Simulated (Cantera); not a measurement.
Source: NASA polynomial tables (part measured, part estimated), evaluated in Cantera. Values are per mole of reaction as written; species without (g) are pure solids or liquids, kept so even where they would boil at 1 bar.

Task: Between 548 and 748 K, where is each reaction favourable under standard conditions?
- 2 NH₄Cl + 6 TiCl₃ ⇌ 8 HCl(g) + 6 TiCl₂ + N₂(g)

Result: 
- 2 NH₄Cl + 6 TiCl₃ ⇌ 8 HCl(g) + 6 TiCl₂ + N₂(g): ΔG° is 489 kJ at 548 K and 269 kJ at 748 K; it stays positive (K < 1). ΔH° is 1083 kJ and ΔS° 1089 J/K at 748 K.
